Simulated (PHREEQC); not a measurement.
PHREEQC input (ion-association model, phreeqc.dat):

```
SOLUTION 1
  temp 52
  units mmol/kgw
  pH 7 charge
  S(-2) 38
  Cl 13
END
```

Output (species under 1e-10 mol/kgw left out):

```
Initial solution 1.

-----------------------------Solution composition------------------------------

	Elements           Molality       Moles

	Cl                1.300e-02   1.300e-02
	S(-2)             3.800e-02   3.800e-02

----------------------------Description of solution----------------------------

                                       pH  =   1.932      Charge balance
                                       pe  =   4.000
    Specific Conductance (µS/cm,  52°C)  = 8575
                        Density (g/cm³)  =   0.98725
                               Volume (L)  =   1.01471
                        Activity of water  =   0.999
                 Ionic strength (mol/kgw)  =   1.300e-02
                       Mass of water (kg)  =   1.000e+00
                 Total alkalinity (eq/kg)  =  -1.300e-02
                       Temperature (°C)  =  52.00
                  Electrical balance (eq)  =  -2.539e-15
 Percent error, 100*(Cat-|An|)/(Cat+|An|)  =  -0.00
                               Iterations  =   8
                                  Total H  = 1.111014e+02
                                  Total O  = 5.550622e+01

----------------------------Distribution of species----------------------------

                                               Log       Log       Log    mole V
   Species          Molality    Activity  Molality  Activity     Gamma  cm³/mol

   H+              1.300e-02   1.170e-02    -1.886    -1.932    -0.046      0.00
   H2O             5.551e+01   9.989e-01     1.744    -0.000     0.000     18.25
Cl            1.300e-02
   Cl-             1.300e-02   1.149e-02    -1.886    -1.940    -0.054     18.31
S(-2)         3.800e-02
   H2S             3.800e-02   3.811e-02    -1.420    -1.419     0.001     37.24
   HS-             7.836e-07   6.919e-07    -6.106    -6.160    -0.054     21.24

------------------------------Saturation indices-------------------------------

  Phase               SI** log IAP   log K(325 K,   1 atm)

  H2(g)           -11.98    -15.12   -3.14  H2
  H2O(g)           -0.87     -0.00    0.87  H2O
  H2S(g)           -0.15     -8.09   -7.94  H2S
  O2(g)           -51.11    -54.15   -3.04  O2
  Sulfur            6.14     10.44    4.30  S

**For a gas, SI = log10(fugacity). Fugacity = pressure * phi / 1 atm.
  For ideal gases, phi = 1.
```

This is a speciation only: nothing precipitates in the calculation. Complexes and solids missing from the database can't appear. Constants without temperature data keep their 25 °C values here. Rows of some solids may be left out of the saturation table. The pe isn't typed and stays at its default of 4, so the indices of metals, sulfur and redox gases mean little. Solids whose constants lack an enthalpy keep their 25 °C log K in the table.
